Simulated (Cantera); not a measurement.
Predominance diagram of Cu at 1325 K against the partial pressures of O2 and F2 (log10, bar). Cantera with NASA thermochemical tables; ideal gases at 1 bar, condensed phases pure. Candidates: Cu(s), CuF2(l), CuO(s), Cu2O(s). Only these pure phases compete in this equilibrium. 

Which phase is stable at these pairs, and which metal-bearing vapour leads over it? (-3.9, -2.2); (-1.4, -4.5); (-5.1, -4.5); (-19.7, -18); (-23.3, 0); (-17.3, -6.8); (-12.4, -11.2)


```tsv
log p(O2)	log p(F2)	phase	chief vapour	log p (bar)
-3.9	-2.2	CuF2(l)	CuF2	-2.2
-1.4	-4.5	CuF2(l)	CuF2	-2.2
-5.1	-4.5	CuF2(l)	CuF2	-2.2
-19.7	-18	Cu(s)	CuF	-4.0
-23.3	0	CuF2(l)	CuF2	-2.2
-17.3	-6.8	CuF2(l)	CuF2	-2.2
-12.4	-11.2	CuF2(l)	CuF2	-2.2
```
